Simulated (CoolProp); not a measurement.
A single-stage vapour-compression cycle with R1234ze(E): evaporating at 236.15 K (dew point), condensing at 284.15 K (bubble point), superheat 2 K, subcooling 0 K, compressor efficiency 0.75, no pressure losses. Each further row changes one setting.

Values from CoolProp's reference Helmholtz-energy equation of state, Thol 2016.

```json
[
 {"case": "as stated", "cooling COP": "2.98", "pressure ratio": "7.41", "discharge temperature (K)": "302.2", "refrigerating effect (kJ/kg)": "145", "volumetric capacity (kJ/m³)": "367"},
 {"case": "evaporating temperature 241.15 K", "cooling COP": "3.48", "pressure ratio": "…", "discharge temperature (K)": "299.7", "refrigerating effect (kJ/kg)": "149", "volumetric capacity (kJ/m³)": "477"},
 {"case": "condensing temperature 279.15 K", "cooling COP": "3.42", "pressure ratio": "6.24", "discharge temperature (K)": "…", "refrigerating effect (kJ/kg)": "152", "volumetric capacity (kJ/m³)": "384"},
 {"case": "subcooling 5 K", "cooling COP": "3.11", "pressure ratio": "7.41", "discharge temperature (K)": "302.2", "refrigerating effect (kJ/kg)": "152", "volumetric capacity (kJ/m³)": "384"},
 {"case": "superheat 12 K", "cooling COP": "…", "pressure ratio": "7.41", "discharge temperature (K)": "…", "refrigerating effect (kJ/kg)": "153", "volumetric capacity (kJ/m³)": "371"},
 {"case": "compressor efficiency 0.65", "cooling COP": "2.58", "pressure ratio": "7.41", "discharge temperature (K)": "…", "refrigerating effect (kJ/kg)": "145", "volumetric capacity (kJ/m³)": "367"}
]
```

Some entries are withheld; supply them.


- evaporating temperature 241.15 K, pressure ratio: 5.76
- condensing temperature 279.15 K, discharge temperature (K): 296.4
- superheat 12 K, cooling COP: 3.00
- superheat 12 K, discharge temperature (K): 313.1
- compressor efficiency 0.65, discharge temperature (K): 310.2
